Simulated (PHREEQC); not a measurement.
Part of a PHREEQC output (ion-association model, phreeqc.dat) (species under 1e-09 mol/kgw left out):

```
Initial solution 1.

-----------------------------Solution composition------------------------------

	Elements           Molality       Moles

	Cl                1.800e-02   1.800e-02
	P                 1.700e-01   1.700e-01
	Si                3.800e-06   3.800e-06

----------------------------Description of solution----------------------------

                                       pH  =   1.413      Charge balance
                                       pe  =   4.000
    Specific Conductance (µS/cm,  35°C)  = 19485
                        Density (g/cm³)  =   1.00319
                               Volume (L)  =   1.01408
                        Activity of water  =   0.996
                 Ionic strength (mol/kgw)  =   4.517e-02
                       Mass of water (kg)  =   1.000e+00
                 Total alkalinity (eq/kg)  =  -1.880e-01
                       Temperature (°C)  =  35.00
                  Electrical balance (eq)  =  -3.796e-11
 Percent error, 100*(Cat-|An|)/(Cat+|An|)  =  -0.00
                               Iterations  =  11
                                  Total H  = 1.115404e+02
                                  Total O  = 5.618623e+01

----------------------------Distribution of species----------------------------

                                               Log       Log       Log    mole V
   Species          Molality    Activity  Molality  Activity     Gamma  cm³/mol

   H+              4.517e-02   3.865e-02    -1.345    -1.413    -0.068      0.00
   H2O             5.551e+01   9.960e-01     1.744    -0.002     0.000     18.12
Cl            1.800e-02
   Cl-             1.800e-02   1.473e-02    -1.745    -1.832    -0.087     18.44
P             1.700e-01
   H3PO4           1.428e-01   1.443e-01    -0.845    -0.841     0.005     47.88
   H2PO4-          2.717e-02   2.260e-02    -1.566    -1.646    -0.080     33.20
   HPO4-2          8.131e-08   3.832e-08    -7.090    -7.417    -0.327      7.06
Si            3.800e-06
   H4SiO4          3.800e-06   3.840e-06    -5.420    -5.416     0.005     51.34

------------------------------Saturation indices-------------------------------

  Phase               SI** log IAP   log K(308 K,   1 atm)

  Chalcedony       -1.97     -5.41   -3.44  SiO2
  H2(g)           -10.90    -14.02   -3.12  H2
  H2O(g)           -1.26     -0.00    1.26  H2O
  O2(g)           -58.27    -61.23   -2.96  O2
  Quartz           -1.57     -5.41   -3.84  SiO2
  SiO2(a)          -2.78     -5.41   -2.63  SiO2

**For a gas, SI = log10(fugacity). Fugacity = pressure * phi / 1 atm.
  For ideal gases, phi = 1.
```

Task: What share of the P does its main species hold, and what mean charge does dissolved P carry?

Result: H3PO4 holds 84 % of the P; over all its species the charge per P is -0.16.

No solid was allowed to form. Rows of some solids may be left out of the saturation table. The pe isn't typed and stays at its default of 4, so the indices of metals, sulfur and redox gases mean little. Solids whose constants lack an enthalpy keep their 25 °C log K in the table.
